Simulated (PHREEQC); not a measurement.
PHREEQC input (ion-association model, wateq4f.dat):

```
SOLUTION 1
  temp 25
  units mg/kgw
  pH 1.83
  pe 8.4
  Na 10.4
  K 10.2
  Ca 370
  Mg 9.52
  Cl 278
  S(6) 2020 as SO4
  Pb 0.731
  O(0) 3.09
  Cu(2) 1.83
  Ba 2.75
  Sr 1.93
  Fe(3) 15.4
END
```

Output (species under 1e-12 mol/kgw left out):

```
Initial solution 1.

-----------------------------Solution composition------------------------------

	Elements           Molality       Moles

	Ba                2.002e-05   2.002e-05
	Ca                9.232e-03   9.232e-03
	Cl                7.841e-03   7.841e-03
	Cu(2)             2.880e-05   2.880e-05
	Fe(3)             2.758e-04   2.758e-04
	K                 2.609e-04   2.609e-04
	Mg                3.916e-04   3.916e-04
	Na                4.524e-04   4.524e-04
	O(0)              1.931e-04   1.931e-04
	Pb                3.528e-06   3.528e-06
	S(6)              2.103e-02   2.103e-02
	Sr                2.203e-05   2.203e-05

----------------------------Description of solution----------------------------

                                       pH  =   1.830
                                       pe  =   8.400
                        Activity of water  =   0.999
                 Ionic strength (mol/kgw)  =   4.998e-02
                       Mass of water (kg)  =   1.000e+00
                 Total alkalinity (eq/kg)  =  -2.606e-02
                       Temperature (°C)  =  25.00
                  Electrical balance (eq)  =  -3.452e-03
 Percent error, 100*(Cat-|An|)/(Cat+|An|)  =  -5.14
                               Iterations  =   8
                                  Total H  = 1.110379e+02
                                  Total O  = 5.559052e+01

---------------------------------Redox couples---------------------------------

	Redox couple             pe  Eh (volts)

	O(-2)/O(0)          18.6876      1.1055

----------------------------Distribution of species----------------------------

                                               Log       Log       Log    mole V
   Species          Molality    Activity  Molality  Activity     Gamma  cm³/mol

   H+              1.732e-02   1.479e-02    -1.761    -1.830    -0.069      0.00
   H2O             5.551e+01   9.991e-01     1.744    -0.000     0.000     18.07
Ba            2.002e-05
   BaSO4           1.018e-05   1.030e-05    -4.992    -4.987     0.005     (0)
   Ba+2            9.839e-06   4.564e-06    -5.007    -5.341    -0.334     (0)
Ca            9.232e-03
   Ca+2            6.302e-03   2.979e-03    -2.201    -2.526    -0.325     (0)
   CaSO4           2.647e-03   2.678e-03    -2.577    -2.572     0.005     (0)
   CaHSO4+         2.825e-04   2.320e-04    -3.549    -3.634    -0.086     (0)
Cl            7.841e-03
   Cl-             7.839e-03   6.373e-03    -2.106    -2.196    -0.090     (0)
   FeCl+2          1.513e-06   7.021e-07    -5.820    -6.154    -0.334     (0)
   PbCl+           2.118e-07   1.740e-07    -6.674    -6.760    -0.086     (0)
   CuCl+           2.015e-07   1.645e-07    -6.696    -6.784    -0.088     (0)
   FeCl2+          2.434e-08   1.998e-08    -7.614    -7.699    -0.086     (0)
   PbCl2           1.737e-09   1.757e-09    -8.760    -8.755     0.005     (0)
   CuCl2           5.565e-10   5.629e-10    -9.255    -9.250     0.005     (0)
   FeCl3           1.259e-11   1.274e-11   -10.900   -10.895     0.005     (0)
   PbCl3-          1.083e-11   8.894e-12   -10.965   -11.051    -0.086     (0)
Cu(2)         2.880e-05
   Cu+2            1.988e-05   9.589e-06    -4.702    -5.018    -0.317     (0)
   CuSO4           8.718e-06   8.818e-06    -5.060    -5.055     0.005     (0)
   CuCl+           2.015e-07   1.645e-07    -6.696    -6.784    -0.088     (0)
   CuCl2           5.565e-10   5.629e-10    -9.255    -9.250     0.005     (0)
   CuOH+           7.935e-12   6.477e-12   -11.100   -11.189    -0.088     (0)
Fe(3)         2.758e-04
   FeSO4+          2.183e-04   1.802e-04    -3.661    -3.744    -0.083     (0)
   Fe(SO4)2-       2.162e-05   1.775e-05    -4.665    -4.751    -0.086     (0)
   FeHSO4+2        1.569e-05   7.136e-06    -4.804    -5.147    -0.342     (0)
   Fe+3            1.513e-05   3.648e-06    -4.820    -5.438    -0.618     (0)
   FeOH+2          3.430e-06   1.591e-06    -5.465    -5.798    -0.334     (0)
   FeCl+2          1.513e-06   7.021e-07    -5.820    -6.154    -0.334     (0)
   Fe(OH)2+        4.294e-08   3.558e-08    -7.367    -7.449    -0.082     (0)
   FeCl2+          2.434e-08   1.998e-08    -7.614    -7.699    -0.086     (0)
   Fe2(OH)2+4      1.592e-09   6.813e-11    -8.798   -10.167    -1.369     (0)
   FeCl3           1.259e-11   1.274e-11   -10.900   -10.895     0.005     (0)
K             2.609e-04
   K+              2.530e-04   2.057e-04    -3.597    -3.687    -0.090     (0)
   KSO4-           7.855e-06   6.509e-06    -5.105    -5.186    -0.082     (0)
Mg            3.916e-04
   Mg+2            2.601e-04   1.260e-04    -3.585    -3.900    -0.315     (0)
   MgSO4           1.315e-04   1.330e-04    -3.881    -3.876     0.005     (0)
Na            4.524e-04
   Na+             4.424e-04   3.643e-04    -3.354    -3.439    -0.084     (0)
   NaSO4-          9.925e-06   8.224e-06    -5.003    -5.085    -0.082     (0)
O(0)          1.931e-04
   O2              9.656e-05   9.768e-05    -4.015    -4.010     0.005     (0)
Pb            3.528e-06
   PbSO4           1.717e-06   1.737e-06    -5.765    -5.760     0.005     (0)
   Pb+2            1.508e-06   6.857e-07    -5.822    -6.164    -0.342     (0)
   PbCl+           2.118e-07   1.740e-07    -6.674    -6.760    -0.086     (0)
   Pb(SO4)2-2      9.026e-08   4.105e-08    -7.045    -7.387    -0.342     (0)
   PbCl2           1.737e-09   1.757e-09    -8.760    -8.755     0.005     (0)
   PbCl3-          1.083e-11   8.894e-12   -10.965   -11.051    -0.086     (0)
   PbOH+           1.100e-12   9.030e-13   -11.959   -12.044    -0.086     (0)
S(6)          2.103e-02
   SO4-2           9.754e-03   4.504e-03    -2.011    -2.346    -0.336     (0)
   HSO4-           7.890e-03   6.477e-03    -2.103    -2.189    -0.086     (0)
   CaSO4           2.647e-03   2.678e-03    -2.577    -2.572     0.005     (0)
   CaHSO4+         2.825e-04   2.320e-04    -3.549    -3.634    -0.086     (0)
   FeSO4+          2.183e-04   1.802e-04    -3.661    -3.744    -0.083     (0)
   MgSO4           1.315e-04   1.330e-04    -3.881    -3.876     0.005     (0)
   Fe(SO4)2-       2.162e-05   1.775e-05    -4.665    -4.751    -0.086     (0)
   FeHSO4+2        1.569e-05   7.136e-06    -4.804    -5.147    -0.342     (0)
   BaSO4           1.018e-05   1.030e-05    -4.992    -4.987     0.005     (0)
   NaSO4-          9.925e-06   8.224e-06    -5.003    -5.085    -0.082     (0)
   CuSO4           8.718e-06   8.818e-06    -5.060    -5.055     0.005     (0)
   KSO4-           7.855e-06   6.509e-06    -5.105    -5.186    -0.082     (0)
   SrSO4           6.435e-06   6.509e-06    -5.191    -5.186     0.005     (0)
   PbSO4           1.717e-06   1.737e-06    -5.765    -5.760     0.005     (0)
   Pb(SO4)2-2      9.026e-08   4.105e-08    -7.045    -7.387    -0.342     (0)
Sr            2.203e-05
   Sr+2            1.559e-05   7.412e-06    -4.807    -5.130    -0.323     (0)
   SrSO4           6.435e-06   6.509e-06    -5.191    -5.186     0.005     (0)

------------------------------Saturation indices-------------------------------

  Phase               SI** log IAP   log K(298 K,   1 atm)

  Anglesite        -0.72     -8.51   -7.79  PbSO4
  Antlerite       -18.37    -10.08    8.29  Cu3(OH)4SO4
  Atacamite       -14.08     -6.74    7.34  Cu2(OH)3Cl
  Barite            2.28     -7.69   -9.97  BaSO4
  Brochantite     -26.78    -11.44   15.34  Cu4(OH)6SO4
  Brucite         -17.08     -0.24   16.84  Mg(OH)2
  Celestite        -0.84     -7.48   -6.63  SrSO4
  Chalcanthite     -4.73     -7.37   -2.64  CuSO4:5H2O
  Cotunnite        -5.79    -10.56   -4.77  PbCl2
  Cu(OH)2         -10.00     -1.36    8.64  Cu(OH)2
  CuOCuSO4        -20.25     -8.72   11.53  CuO:CuSO4
  CuSO4           -10.37     -7.36    3.01  CuSO4
  Epsomite         -4.11     -6.25   -2.14  MgSO4:7H2O
  Fe(OH)2.7Cl.3     1.88     -1.16   -3.04  Fe(OH)2.7Cl0.3
  Fe(OH)3(a)       -4.84      0.05    4.89  Fe(OH)3
  Goethite          1.05      0.05   -1.00  FeOOH
  Gypsum           -0.29     -4.87   -4.58  CaSO4:2H2O
  H2(g)           -20.46    -23.61   -3.15  H2
  H2O(g)           -1.51     -0.00    1.51  H2O
  Halite           -7.22     -5.63    1.58  NaCl
  Hematite          4.11      0.10   -4.01  Fe2O3
  Jarosite(ss)     -3.51    -13.34   -9.83  (K0.77Na0.03H0.2)Fe3(SO4)2(OH)6
  Jarosite-K       -4.51    -13.72   -9.21  KFe3(SO4)2(OH)6
  Jarosite-Na      -8.19    -13.47   -5.28  NaFe3(SO4)2(OH)6
  JarositeH        -6.47    -11.86   -5.39  (H3O)Fe3(SO4)2(OH)6
  Langite         -28.23    -11.44   16.79  Cu4(OH)6SO4:H2O
  Larnakite       -10.73    -11.01   -0.28  PbO:PbSO4
  Litharge        -15.22     -2.50   12.72  PbO
  Maghemite        -6.28      0.10    6.39  Fe2O3
  Massicot        -15.41     -2.50   12.91  PbO
  Melanothallite  -13.14     -9.41    3.73  CuCl2
  Minium          -60.74     12.95   73.69  Pb3O4
  Mirabilite       -8.11     -9.23   -1.11  Na2SO4:10H2O
  O2(g)            -1.12     -4.01   -2.89  O2
  Pb(OH)2         -10.65     -2.50    8.15  Pb(OH)2
  Pb2O(OH)2       -31.21     -5.01   26.20  PbO:Pb(OH)2
  Pb2O3           -45.59     15.45   61.04  Pb2O3
  Pb3O2SO4        -23.92    -13.52   10.40  PbSO4:2PbO
  Pb4(OH)6SO4     -37.12    -16.02   21.10  Pb4(OH)6SO4
  Pb4O3SO4        -38.12    -16.02   22.10  PbSO4:3PbO
  PbMetal         -27.23    -22.96    4.27  Pb
  PbO:0.3H2O      -15.48     -2.50   12.98  PbO:0.33H2O
  Plattnerite     -31.34     17.96   49.30  PbO2
  Portlandite     -21.67      1.13   22.80  Ca(OH)2
  Tenorite         -8.98     -1.36    7.62  CuO
  Thenardite       -9.04     -9.22   -0.18  Na2SO4

**For a gas, SI = log10(fugacity). Fugacity = pressure * phi / 1 atm.
  For ideal gases, phi = 1.
```

No solid was allowed to form. Saturation is exceeded, for instance for Barite, Hematite (slow to form); the values hold only as long as no solid forms. Species that the database lacks are ignored. Rows of some solids may be left out of the saturation table.
